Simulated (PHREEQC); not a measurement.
Make-up at 20 °C: 170 mmol/kgw Na2HPO4. It is in equilibrium with CO2 at log p = -3.4 (atm). Otherwise closed; pH follows from the charge balance.

Computed with PHREEQC (ion-association model, wateq4f.dat).

**Question.** Give the saturation index SI = log(IAP/K) of Nahcolite (NaHCO3), Natron (Na2CO3:10H2O), before anything precipitates. Which could form?

**Answer.** Nahcolite -2.83; Natron -4.56. All of them are undersaturated. (pH 8.41.)

H3PO4, which wateq4f.dat lacks, is added to it with the constant of phreeqc.dat.
